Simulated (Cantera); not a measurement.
Standard-state values (1 bar) from the NASA 1993 polynomials, evaluated with Cantera. Values are per mole of reaction as written; species without (g) are pure solids or liquids, kept so even where they would boil at 1 bar.

3 NH4Cl + 4 B = 3 BN + BCl3(g) + 12 H(g)

| T (K) | ΔH° (kJ) | ΔS° (J/K) | ΔG° (kJ) | log10 K |
|---|---|---|---|---|
| 300 | 2404.1 | 1403.3 | 1983.1 | -345.28 |
| 423 | ? | ? | ? | ? |
| 473 | 2398.7 | 1395.1 | 1738.8 | -192.02 |
| 523 | 2402.2 | 1402.1 | 1668.9 | -166.68 |
| 573 | ? | ? | ? | ? |
| 623 | 2407.1 | 1410.8 | 1528.2 | -128.13 |
| 673 | ? | ? | ? | ? |
| 723 | ? | ? | ? | ? |
| 773 | 2409.2 | 1414.0 | 1316.2 | -88.94 |

**Question.** Fill in the missing entries.

**Answer.** 
- 423, ΔH° (kJ): 2409.1
- 423, ΔS° (J/K): 1417.7
- 423, ΔG° (kJ): 1809.4
- 423, log10 K: -223.43
- 573, ΔH° (kJ): 2405.0
- 573, ΔS° (J/K): 1407.3
- 573, ΔG° (kJ): 1598.6
- 573, log10 K: -145.73
- 673, ΔH° (kJ): 2408.5
- 673, ΔS° (J/K): 1413.0
- 673, ΔG° (kJ): 1457.6
- 673, log10 K: -113.13
- 723, ΔH° (kJ): 2409.2
- 723, ΔS° (J/K): 1414.0
- 723, ΔG° (kJ): 1386.9
- 723, log10 K: -100.20
